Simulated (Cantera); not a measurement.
## Reactions in the system N-O-Zr

Cantera with NASA thermochemical tables; ideal gases at 1 bar, condensed phases pure. Values are per mole of reaction as written; species without (g) are pure solids or liquids, kept so even where they would boil at 1 bar. ZrN: taken at fixed stoichiometry.

O2(g) + ZrN ⇌ Zr + NO2(g)

| T (K) | ΔH° (kJ) | ΔS° (J/K) | ΔG° (kJ) | log10 K | condensed phases |
|---|---|---|---|---|---|
| 2000 | 392.7 | 25.9 | 340.8 | -8.90 | ZrN(s), Zr(β) |
| 2100 | 392.2 | 25.7 | 338.3 | -8.41 | ZrN(s), Zr(β) |
| 2200 | 413.1 | 35.5 | 335.0 | -7.95 | ZrN(s), Zr(l) |
| 2300 | 413.1 | 35.5 | 331.4 | -7.53 | ZrN(s), Zr(l) |
| 2400 | 413.1 | 35.5 | 327.9 | -7.14 | ZrN(s), Zr(l) |
| 2500 | 413.0 | 35.5 | 324.3 | -6.78 | ZrN(s), Zr(l) |
